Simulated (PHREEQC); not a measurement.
Part of a PHREEQC output (ion-association model, phreeqc.dat) (species under 1e-09 mol/kgw left out):

```
Initial solution 1.

-----------------------------Solution composition------------------------------

	Elements           Molality       Moles

	K                 3.180e-03   3.180e-03
	P                 2.900e-03   2.900e-03
	S(6)              4.640e-03   4.640e-03

----------------------------Description of solution----------------------------

                                       pH  =   2.214      Charge balance
                                       pe  =   4.000
    Specific Conductance (µS/cm,  10°C)  = 2029
                        Density (g/cm³)  =   1.00033
                               Volume (L)  =   1.00053
                        Activity of water  =   1.000
                 Ionic strength (mol/kgw)  =   1.339e-02
                       Mass of water (kg)  =   1.000e+00
                 Total alkalinity (eq/kg)  =  -9.000e-03
                       Temperature (°C)  =  10.00
                  Electrical balance (eq)  =  -8.674e-19
 Percent error, 100*(Cat-|An|)/(Cat+|An|)  =  -0.00
                               Iterations  =  10
                                  Total H  = 1.110272e+02
                                  Total O  = 5.553638e+01

----------------------------Distribution of species----------------------------

                                               Log       Log       Log    mole V
   Species          Molality    Activity  Molality  Activity     Gamma  cm³/mol

   H+              6.743e-03   6.108e-03    -2.171    -2.214    -0.043      0.00
   H2O             5.551e+01   9.997e-01     1.744    -0.000     0.000     18.02
K             3.180e-03
   K+              3.143e-03   2.796e-03    -2.503    -2.553    -0.051      8.46
   KSO4-           3.730e-05   3.341e-05    -4.428    -4.476    -0.048     33.60
P             2.900e-03
   H2PO4-          1.742e-03   1.560e-03    -2.759    -2.807    -0.048     33.60
   H3PO4           1.158e-03   1.162e-03    -2.936    -2.935     0.001     46.38
   HPO4-2          2.268e-08   1.451e-08    -7.644    -7.838    -0.194      7.28
S(6)          4.640e-03
   SO4-2           3.504e-03   2.240e-03    -2.455    -2.650    -0.194     12.01
   HSO4-           1.098e-03   9.796e-04    -2.959    -3.009    -0.050     38.96
   KSO4-           3.730e-05   3.341e-05    -4.428    -4.476    -0.048     33.60

------------------------------Saturation indices-------------------------------

  Phase               SI** log IAP   log K(283 K,   1 atm)

  H2(g)           -12.46    -15.51   -3.05  H2
  H2O(g)           -1.91     -0.00    1.91  H2O
  O2(g)           -63.69    -66.46   -2.77  O2

**For a gas, SI = log10(fugacity). Fugacity = pressure * phi / 1 atm.
  For ideal gases, phi = 1.
```

Question: What share of the S does its main species hold, and what mean charge does dissolved S carry?

Answer: SO4-2 holds 76 % of the S; over all its species the charge per S is -1.76.

This is a speciation only: nothing precipitates in the calculation. Complexes and solids missing from the database can't appear. Away from 25 °C the constants follow the database's enthalpies or fits; those with neither stay at their 25 °C values. Rows of some solids may be left out of the saturation table. The pe isn't typed and stays at its default of 4, so the indices of metals, sulfur and redox gases mean little. Solids whose constants lack an enthalpy keep their 25 °C log K in the table.
